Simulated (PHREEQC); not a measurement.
# Leach liquor (model solution)

A solution holds 1.5 mol/kgw HCl, 0.11 mol/kgw Li2SO4 and 0.0063 mol/kgw MgSO4, at 32 °C. Closed to the air; pH follows from the charge balance.

The numbers come from PHREEQC with the ion-association model, wateq4f.dat.

Each row changes one thing in this solution. This is a speciation only: nothing precipitates in the calculation.

| case | pH | ionic strength (mol/kgw) | HSO4- (mol/kgw) | Mg+2 (mol/kgw) | SO4-2 (mol/kgw) | LiSO4- (mol/kgw) | SI of Epsomite (MgSO4:7H2O) | SI of Brucite (Mg(OH)2) |
|---|---|---|---|---|---|---|---|---|
| as made | -0.01 | 1.63 | 0.111 | 0.00607 | 0.00468 | 0.000579 | -4.01 | -19.13 |
| temperature from 32 to 55 °C | 0.00 | 1.63 | 0.113 | 0.00609 | 0.00289 | 0.000333 | -4.42 | -17.79 |
| temperature from 32 to 5 °C | -0.01 | 1.64 | 0.108 | 0.00610 | 0.00746 | 0.000980 | (withheld) | -20.99 |
| MgSO4 from 0.0063 to 0.0315 mol/kgw | 0.00 | 1.68 | 0.134 | 0.0301 | 0.00581 | 0.000708 | -3.22 | -18.41 |
| temperature from 32 to 80 °C | 0.01 | 1.62 | 0.114 | 0.00614 | 0.00161 | 0.000169 | (withheld) | -16.53 |

Question: Some entries are withheld; supply them.

Answer: 
- temperature from 32 to 5 °C, SI of Epsomite (MgSO4:7H2O): -3.55
- temperature from 32 to 80 °C, SI of Epsomite (MgSO4:7H2O): -4.89

The ionic strength passes 0.7 mol/kgw, the rough limit of the ion-association models, in every such run. At this temperature some constants are extrapolated from 25 °C, and those without enthalpy data are left unchanged.
